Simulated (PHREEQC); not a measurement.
PHREEQC input (ion-association model, phreeqc.dat):

```
SOLUTION 1
  temp 25
  units mmol/kgw
  pH 7 charge
  F 1.3
  K 0.5
  Cl 0.031
  Li 0.031
END
```

Output (species under 1e-12 mol/kgw left out):

```
Initial solution 1.

-----------------------------Solution composition------------------------------

	Elements           Molality       Moles

	Cl                3.100e-05   3.100e-05
	F                 1.300e-03   1.300e-03
	K                 5.000e-04   5.000e-04
	Li                3.100e-05   3.100e-05

----------------------------Description of solution----------------------------

                                       pH  =   3.456      Charge balance
                                       pe  =   4.000
    Specific Conductance (µS/cm,  25°C)  = 209
                        Density (g/cm³)  =   0.99708
                               Volume (L)  =   1.00298
                        Activity of water  =   1.000
                 Ionic strength (mol/kgw)  =   8.928e-04
                       Mass of water (kg)  =   1.000e+00
                 Total alkalinity (eq/kg)  =  -8.000e-04
                       Temperature (°C)  =  25.00
                  Electrical balance (eq)  =   2.546e-13
 Percent error, 100*(Cat-|An|)/(Cat+|An|)  =   0.00
                               Iterations  =   7
                                  Total H  = 1.110132e+02
                                  Total O  = 5.550622e+01

----------------------------Distribution of species----------------------------

                                               Log       Log       Log    mole V
   Species          Molality    Activity  Molality  Activity     Gamma  cm³/mol

   H+              3.618e-04   3.503e-04    -3.442    -3.456    -0.014      0.00
   OH-             2.989e-11   2.889e-11   -10.524   -10.539    -0.015     -4.11
   H2O             5.551e+01   1.000e+00     1.744    -0.000     0.000     18.07
Cl            3.100e-05
   Cl-             3.100e-05   2.997e-05    -4.509    -4.523    -0.015     18.07
F             1.300e-03
   F-              8.603e-04   8.316e-04    -3.065    -3.080    -0.015     -1.32
   HF              4.368e-04   4.369e-04    -3.360    -3.360     0.000     12.50
   HF2-            1.442e-06   1.394e-06    -5.841    -5.856    -0.015     22.06
K             5.000e-04
   K+              5.000e-04   4.833e-04    -3.301    -3.316    -0.015      9.01
Li            3.100e-05
   Li+             3.100e-05   2.999e-05    -4.509    -4.523    -0.014     -1.41

------------------------------Saturation indices-------------------------------

  Phase               SI** log IAP   log K(298 K,   1 atm)

  H2(g)           -14.96    -18.06   -3.10  H2
  H2O(g)           -1.50     -0.00    1.50  H2O
  O2(g)           -53.37    -56.26   -2.89  O2
  Sylvite          -8.74     -7.84    0.90  KCl

**For a gas, SI = log10(fugacity). Fugacity = pressure * phi / 1 atm.
  For ideal gases, phi = 1.
```

No solid was allowed to form. Species that the database lacks are ignored. Rows of some solids may be left out of the saturation table. The pe isn't typed and stays at its default of 4, so the indices of metals, sulfur and redox gases mean little.
